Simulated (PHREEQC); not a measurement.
PHREEQC input (ion-association model, wateq4f.dat):

```
SOLUTION 1
  temp 25
  units mol/kgw
  pH 7 charge
  S(-2) 0.03
  Na 0.16
END
```

Output (species under 1e-12 mol/kgw left out):

```
Initial solution 1.

-----------------------------Solution composition------------------------------

	Elements           Molality       Moles

	Na                1.600e-01   1.600e-01
	S(-2)             3.000e-02   3.000e-02

----------------------------Description of solution----------------------------

                                       pH  =  12.895      Charge balance
                                       pe  =   4.000
                        Activity of water  =   0.995
                 Ionic strength (mol/kgw)  =   1.806e-01
                       Mass of water (kg)  =   1.000e+00
                 Total alkalinity (eq/kg)  =   1.600e-01
                       Temperature (°C)  =  25.00
                  Electrical balance (eq)  =  -5.260e-15
 Percent error, 100*(Cat-|An|)/(Cat+|An|)  =  -0.00
                               Iterations  =   9
                                  Total H  = 1.111312e+02
                                  Total O  = 5.561560e+01

----------------------------Distribution of species----------------------------

                                               Log       Log       Log    mole V
   Species          Molality    Activity  Molality  Activity     Gamma  cm³/mol

   OH-             1.094e-01   7.822e-02    -0.961    -1.107    -0.146     (0)
   H2O             5.551e+01   9.949e-01     1.744    -0.002     0.000     18.07
Na            1.600e-01
   Na+             1.600e-01   1.198e-01    -0.796    -0.921    -0.126     (0)
S(-2)         3.000e-02
   S-2             2.062e-02   6.363e-03    -1.686    -2.196    -0.511     (0)
   HS-             9.380e-03   6.708e-03    -2.028    -2.173    -0.146     (0)
   H2S             7.164e-09   7.468e-09    -8.145    -8.127     0.018     (0)

------------------------------Saturation indices-------------------------------

  Phase               SI** log IAP   log K(298 K,   1 atm)

  H2(g)           -33.79    -36.94   -3.15  H2
  H2O(g)           -1.51     -0.00    1.51  H2O
  H2S(g)           -7.13     -8.13   -1.00  H2S
  O2(g)           -15.61    -18.50   -2.89  O2
  Sulfur           20.83      5.80  -15.03  S

**For a gas, SI = log10(fugacity). Fugacity = pressure * phi / 1 atm.
  For ideal gases, phi = 1.
```

No solid was allowed to form. Species that the database lacks are ignored. With this much S-2 the pH rests on the database's HS-/S-2 constant; if that pK is higher, the solution is more alkaline. The database's pK near 12.9 for HS-/S-2 is now thought far too low, so its S-2 is overstated. The polysulfide entries of wateq4f.dat were taken out for this run. Rows of some solids may be left out of the saturation table. The pe isn't typed and stays at its default of 4, so the indices of metals, sulfur and redox gases mean little.
